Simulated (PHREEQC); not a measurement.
Part of a PHREEQC output (Pitzer model, pitzer.dat) (species under 1e-09 mol/kgw left out):

```
Initial solution 1.

-----------------------------Solution composition------------------------------

	Elements           Molality       Moles

	S(6)              2.900e+00   2.900e+00
	Si                2.400e-04   2.400e-04

----------------------------Description of solution----------------------------

                                       pH  =  -0.991      Charge balance
                                       pe  =   4.000
    Specific Conductance (µS/cm,  50°C)  = 863816
                        Density (g/cm³)  =   1.13829
                               Volume (L)  =   1.12841
                        Activity of water  =   0.861
                 Ionic strength (mol/kgw)  =   3.820e+00
                       Mass of water (kg)  =   1.000e+00
                 Total alkalinity (eq/kg)  =  -5.800e+00
                       Temperature (°C)  =  50.00
                  Electrical balance (eq)  =   6.966e-11
 Percent error, 100*(Cat-|An|)/(Cat+|An|)  =   0.00
                               Iterations  =  29
                         Gamma iterations  =   7
                      Osmotic coefficient  =   1.32937
                         Density of water  =   0.98803
                                  Total H  = 1.168134e+02
                                  Total O  = 6.710718e+01

----------------------------Distribution of species----------------------------

                                                    MacInnes  MacInnes
                                MacInnes       Log       Log       Log    mole V
   Species          Molality    Activity  Molality  Activity     Gamma  cm³/mol

   H+              3.360e+00   9.792e+00     0.526     0.991     0.465      0.00
   H2O             5.551e+01   8.608e-01     1.744    -0.065     0.000     18.23
S(6)          2.900e+00
   HSO4-           2.440e+00   1.989e+00     0.387     0.299    -0.089     43.02
   SO4-2           4.598e-01   1.035e-03    -0.337    -2.985    -2.648     24.61
Si            2.400e-04
   H4SiO4          2.400e-04   2.223e-04    -3.620    -3.653    -0.033     50.51

------------------------------Saturation indices-------------------------------

  Phase               SI** log IAP   log K(323 K,   1 atm)

  Chalcedony       -0.24     -3.52   -3.28  SiO2
  H2O(g)           -0.98     -0.07    0.92  H2O
  Quartz            0.12     -3.52   -3.64  SiO2
  SiO2(a)          -1.06     -3.52   -2.47  SiO2

**For a gas, SI = log10(fugacity). Fugacity = pressure * phi / 1 atm.
  For ideal gases, phi = 1.
```

Task: What share of the S does its main species hold, and what mean charge does dissolved S carry?

Result: HSO4- holds 84 % of the S; over all its species the charge per S is -1.16.

This is a speciation only: nothing precipitates in the calculation. In brines, pH and single-ion activities rest on the MacInnes convention. At this temperature some constants are extrapolated from 25 °C, and those without enthalpy data are left unchanged. Rows of some solids may be left out of the saturation table. The pe isn't typed and stays at its default of 4, so the indices of metals, sulfur and redox gases mean little. Solids whose constants lack an enthalpy keep their 25 °C log K in the table.
